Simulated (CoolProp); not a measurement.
Properties of CF3OCH3 (HFE-143m) at several states (Tc = 377.9 K, pc = 3.645 MPa, ω = 0.289).

Model: reference Helmholtz-energy equation of state, Akasaka 2012, in CoolProp.

```tsv
T (K)	p (MPa)	phase	cv (kJ/(kg K))	Joule-Thomson coefficient (K/MPa)	isothermal compressibility (1/MPa)
277.8	0.0173	gas	0.7937	31.87	58.12
269.4	0.683	liquid	0.9455	-0.2068	0.003134
277	0.468	liquid	0.9544	-0.1709	0.003601
260.8	0.0288	gas	0.7646	40.56	35.13
286.4	0.0228	gas	0.8105	28.27	44.14
265.3	2.79	liquid	0.9423	-0.2379	0.002758
```
